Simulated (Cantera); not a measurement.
What does this Cantera script print?

```python
import numpy as np
import cantera as ct

gas = ct.Solution("gri30.yaml")
gas.TPX = 698, 430000, {'C2H4': 1, 'O2': 2.5, 'N2': 9.4, 'H2': 0.65}
flame = ct.FreeFlame(gas, width=0.014)
flame.set_refine_criteria(ratio=3, slope=0.08, curve=0.16)
flame.transport_model = "mixture-averaged"
flame.solve(loglevel=0, auto=True)
z, T = flame.grid, flame.T
thick = (T[-1] - T[0]) / np.gradient(T, z).max()
show = ['C2H4', 'O2', 'NO2', 'H2O', 'NO', 'CH2CO']
print(f"laminar burning velocity  {flame.velocity[0] * 100:.3f} cm/s")
print(f"burnt temperature         {T[-1]:.1f} K")
print(f"thermal thickness         {thick * 1e3:.4f} mm")
print(f"grid points               {len(z)}")
z0 = z[flame.heat_release_rate.argmax()]
print(f"{'z/mm':>9s}{'T/K':>9s}{'u/(m/s)':>9s}" + "".join(f"{s:>11s}" for s in show))
rows = []
for k in (-3, -2, -1.5, -1, -0.5, -0.25, 0, 0.25, 0.5, 1, 2, 4, 8):
    zz = z0 + k * thick
    rows.append([k * thick, np.interp(zz, z, T), np.interp(zz, z, flame.velocity),
                 *(np.interp(zz, z, flame.X[gas.species_index(s)]) for s in show)])
    print(f"{rows[-1][0] * 1e3:9.3f}{rows[-1][1]:9.1f}{rows[-1][2]:9.3f}" + "".join(f"{x:11.3e}" for x in rows[-1][3:]))
```

It prints:

```
laminar burning velocity  333.995 cm/s
burnt temperature         2574.9 K
thermal thickness         0.0534 mm
grid points               150
     z/mm      T/K  u/(m/s)       C2H4         O2        NO2        H2O         NO      CH2CO
   -0.160    698.0    3.340  7.380e-02  1.845e-01  4.559e-12  3.407e-06  1.479e-11  1.318e-09
   -0.107    698.3    3.342  7.379e-02  1.845e-01  1.042e-10  4.521e-05  2.787e-10  4.242e-08
   -0.080    700.1    3.351  7.375e-02  1.843e-01  8.481e-10  2.485e-04  1.984e-09  4.505e-07
   -0.053    715.5    3.428  7.341e-02  1.832e-01  9.726e-09  1.801e-03  2.127e-08  8.237e-06
   -0.027    951.5    4.606  6.433e-02  1.646e-01  9.389e-08  2.117e-02  6.723e-07  5.538e-04
   -0.013   1364.8    6.729  4.168e-02  1.260e-01  6.272e-08  5.379e-02  3.140e-06  2.980e-03
    0.000   1797.8    9.058  1.428e-02  7.837e-02  2.242e-08  9.079e-02  1.018e-05  3.844e-03
    0.013   2085.8   10.639  2.100e-03  4.270e-02  8.496e-09  1.168e-01  2.494e-05  1.470e-03
    0.027   2223.8   11.372  1.463e-04  2.269e-02  8.028e-09  1.300e-01  4.485e-05  2.818e-04
    0.053   2302.7   11.731  2.448e-07  8.902e-03  1.178e-08  1.365e-01  7.557e-05  4.753e-06
    0.107   2359.3   11.945  9.142e-12  4.666e-03  1.325e-08  1.365e-01  9.810e-05  3.502e-09
    0.214   2421.5   12.201  5.373e-16  3.113e-03  1.383e-08  1.392e-01  1.159e-04  2.936e-13
    0.427   2483.5   12.461  3.390e-20  1.886e-03  1.448e-08  1.437e-01  1.382e-04  4.445e-15
```

Detailed kinetics in Cantera: GRI-Mech 3.0 (53 species, 325 reactions). GRI-Mech 3.0 was tuned for natural gas; its chemistry of ethylene as a main component is partial and can be far from experiment. Burning velocities carry a grid error of a few per cent, more on coarse grids.
